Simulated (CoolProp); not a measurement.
The fluid at 298.15 K and 0.25 MPa (gas) is heated at constant pressure to 311.2 K. The same conditions are run with several fluids, on thermodynamics alone (safety and materials aside).

Values from CoolProp's reference Helmholtz-energy equation of state of each fluid (dimethyl ether: Wu 2011; dry air: Lemmon 2000; oxygen: Schmidt 1985; CF4 (R14): Platzer 1990; R1234yf: Lemmon 2022). The equations of Platzer and Polt are older, rougher fits. Blends and air are pseudo-pure fits.

```tsv
fluid	heat (kJ/kg)	final density (kg/m³)
dimethyl ether	?	4.64
dry air	?	2.80
oxygen	?	3.10
CF4 (R14)	9.26	8.57
R1234yf	?	11.6
```

What belongs in the gaps?


- dimethyl ether, heat (kJ/kg): 20.1
- dry air, heat (kJ/kg): 13.2
- oxygen, heat (kJ/kg): 12.0
- R1234yf, heat (kJ/kg): 12.2

Above 300 K oxygen's equation is extrapolated.
